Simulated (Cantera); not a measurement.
# Silicon oxide and oxynitride deposition: SiH2Cl2 + O3

A closed system holds: 1 mol SiH2Cl2, 0.064 mol O3.

Cantera equilibrium calculation (NASA polynomials, part measured and part estimated; ideal gas, pure solids and liquids). Candidate condensed phases: H2O, Si, SiO2; 30 gas species. Each liquid is taken as pure. Mutual solubility and eutectic melting of coexisting phases are not modelled. The tables' values for SiCl3 are old estimates. The tables hold silica as quartz up to 1696 K and as liquid above; real silica turns to tridymite and cristobalite and melts near 1996 K. Kinetics and transport are ignored.

Task: Map the stable condensed phases over T = 1300, 1350, 1400, 1450, 1500, 1550, 1600, 1650, 1700, 1750, 1800, 1850 K and P in Pa = 5, 17, 59, 210, 710, 2400, 8400, 29000, 100000.

Result: 
```
T in K \ P in Pa
              5     17     59    210    710   2400   8400  29000 100000
   1850       A      A      B      B      B      B      B      B      C
   1800       A      A      B      B      B      B      B      B      C
   1750       A      B      B      B      B      B      B      C      C
   1700       A      B      B      B      B      B      B      C      C
   1650       B      B      B      B      B      B      C      C      C
   1600       B      B      B      B      B      B      C      C      C
   1550       B      B      B      B      B      C      C      C      C
   1500       B      B      B      B      C      C      C      C      C
   1450       B      B      B      B      C      C      C      C      C
   1400       B      B      B      C      C      C      C      C      C
   1350       B      B      C      C      C      C      C      C      C
   1300       B      C      C      C      C      C      C      C      C
```
A: gas only; B: Si; C: Si + SiO2.
